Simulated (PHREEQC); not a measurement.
Dissolve 0.067 mol/kgw NaHSO4, 0.0001 mol/kgw Na2CO3 and 0.004 mol/kgw LiCl at 50 °C. Closed to the air; pH follows from the charge balance.

Equilibrium calculation in PHREEQC: ion-association model, wateq4f.dat.

### Question
Give the saturation index SI = log(IAP/K) of Halite (NaCl), Mirabilite (Na2SO4:10H2O), before anything precipitates. Which could form?

### Answer
Halite -5.47; Mirabilite -4.69. All of them are undersaturated. (pH 1.67.)

Constants without temperature data keep their 25 °C values here.

A positive SI says that a solid can form, not how fast.
